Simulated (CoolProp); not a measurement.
The fluid at 293.15 K and 0.311 MPa is throttled through a valve to 0.0682 MPa with no heat exchange. The same conditions are run with several fluids, on thermodynamics alone (safety and materials aside).

Model: reference Helmholtz-energy equation of state of each fluid (methanol: de Reuck 1993; trans-2-butene: Lemmon 2005; R245fa: Akasaka 2015; diethyl ether: Thol 2014; isohexane: Lemmon 2006), in CoolProp.

| fluid | temperature change (K) | final phase | final density (kg/m³) |
|---|---|---|---|
| methanol | +0.1 | liquid | ___ |
| trans-2-butene | ___ | ___ | ___ |
| R245fa | ___ | ___ | 42.8 |
| diethyl ether | +0.1 | liquid | ___ |
| isohexane | +0.1 | liquid | ___ |

Question: Complete the blanks.

Answer: 
- methanol, final density (kg/m³): 791
- trans-2-butene, temperature change (K): -29.1
- trans-2-butene, final phase: two-phase, vapour fraction 0.158
- trans-2-butene, final density (kg/m³): 11.2
- R245fa, temperature change (K): -14.4
- R245fa, final phase: two-phase, vapour fraction 0.093
- diethyl ether, final density (kg/m³): 713
- isohexane, final density (kg/m³): 653
